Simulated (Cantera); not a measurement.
Cantera run:

```python
import numpy as np
import cantera as ct

gas_names = [...]  # 136 gases of nasa_gas.yaml made of C, H, N, O
cond_names = """
    C(gr) C6H6(L) C7H8(L) C8H18(L),n-octa H2O(s) H2O(L)
""".split()


# ... load() reads the species with a 1 bar reference pressure and builds the phases ...
atoms = {
    'C2H4': {'C': 2, 'H': 4},
    'O2': {'O': 2},
    'N2': {'N': 2},
}
top_T = {'C(gr)': 4500}  # K; cautious upper limits of use, not melting points


# ... equilibrate(T, P, feed) seeds the gas with the atoms and calls Mixture.equilibrate('TP', solver="vcs", rtol=1e-11, max_steps=5000) ...
results = []
feed = {'C2H4': 1, 'O2': 0.24, 'N2': 0.48}  # mol
P = 1400  # Pa
for T in [925, 1025, 1125, 1225, 1325, 1425, 1525, 1625, 1725]:
    mix = equilibrate(T, P, feed)
    results.append((T, P, feed, dict(zip(mix.species_names, mix.species_moles))))
    x = sorted(zip(gas.X, gas.species_names), reverse=True)
    print(f"T = {T:g} K  P = {P:g} Pa  gas = {mix.phase_moles(0):.4g} mol")
    print("   x: " + "  ".join(f"{s} {v:.3e}" for v, s in x if v > 1e-06))
    print("   condensed (mol): " + ("  ".join(f"{mix.phase(i).name} {mix.phase_moles(i):.4g}"
          for i in range(1, mix.n_phases) if mix.phase_moles(i) > 1e-12) or "none"))
```

It prints:

```
T = 925 K  P = 1400 Pa  gas = 2.946 mol
   x: H2 6.738e-01  N2 1.629e-01  CO 1.586e-01  H2O 2.224e-03  CH4 1.442e-03  CO2 1.058e-03  NH3 3.108e-06
   condensed (mol): C(gr) 1.525
T = 1025 K  P = 1400 Pa  gas = 2.957 mol
   x: H2 6.750e-01  N2 1.623e-01  CO 1.617e-01  CH4 4.688e-04  H2O 4.053e-04  CO2 1.259e-04  HCN 2.538e-06  NH3 1.549e-06
   condensed (mol): C(gr) 1.52
T = 1125 K  P = 1400 Pa  gas = 2.959 mol
   x: H2 6.754e-01  N2 1.622e-01  CO 1.621e-01  CH4 1.843e-04  H2O 9.855e-05  CO2 2.150e-05  HCN 1.016e-05
   condensed (mol): C(gr) 1.52
T = 1225 K  P = 1400 Pa  gas = 2.96 mol
   x: H2 6.755e-01  N2 1.622e-01  CO 1.621e-01  CH4 8.389e-05  HCN 3.235e-05  H2O 3.015e-05  CO2 4.928e-06  H 2.165e-06
   condensed (mol): C(gr) 1.52
T = 1325 K  P = 1400 Pa  gas = 2.96 mol
   x: H2 6.756e-01  CO 1.622e-01  N2 1.621e-01  HCN 8.633e-05  CH4 4.290e-05  H 1.136e-05  H2O 1.104e-05  CO2 1.422e-06
   condensed (mol): C(gr) 1.52
T = 1425 K  P = 1400 Pa  gas = 2.96 mol
   x: H2 6.755e-01  CO 1.622e-01  N2 1.621e-01  HCN 2.004e-04  H 4.738e-05  CH4 2.407e-05  H2O 4.658e-06  HNC 2.618e-06  C2H2,acetylene 2.381e-06
   condensed (mol): C(gr) 1.519
T = 1525 K  P = 1400 Pa  gas = 2.96 mol
   x: H2 6.753e-01  CO 1.621e-01  N2 1.619e-01  HCN 4.158e-04  H 1.643e-04  CH4 1.456e-05  C2H2,acetylene 8.165e-06  HNC 7.601e-06  H2O 2.205e-06
   condensed (mol): C(gr) 1.519
T = 1625 K  P = 1400 Pa  gas = 2.961 mol
   x: H2 6.748e-01  CO 1.621e-01  N2 1.617e-01  HCN 7.874e-04  H 4.898e-04  C2H2,acetylene 2.400e-05  HNC 1.932e-05  CH4 9.375e-06  H2O 1.146e-06
   condensed (mol): C(gr) 1.517
T = 1725 K  P = 1400 Pa  gas = 2.962 mol
   x: H2 6.738e-01  CO 1.621e-01  N2 1.613e-01  HCN 1.382e-03  H 1.288e-03  C2H2,acetylene 6.208e-05  HNC 4.399e-05  CH4 6.348e-06
   condensed (mol): C(gr) 1.515
```

Equilibrium computed with Cantera from the NASA thermochemical tables; the gas is ideal and each condensed phase is pure.
